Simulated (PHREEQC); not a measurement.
A solution holds 0.0083 mol/kgw TMAH, 0.00034 mol/kgw Na2SiO3 and 0.026 mol/kgw K2CO3, at 25 °C. Closed to the air; pH follows from the charge balance.

Computed with PHREEQC (ion-association model, phreeqc.dat).

Q: Give the saturation index SI = log(IAP/K) of Quartz (SiO2), Chalcedony (SiO2), SiO2(a) (SiO2), before anything precipitates. Which could form?

A: Quartz -1.64; Chalcedony -2.07; SiO2(a) -2.91. All of them are undersaturated. (pH 11.84.)

(CH3)4N+ isn't in the database: it is added as a free cation with an ion size of 4 Å.
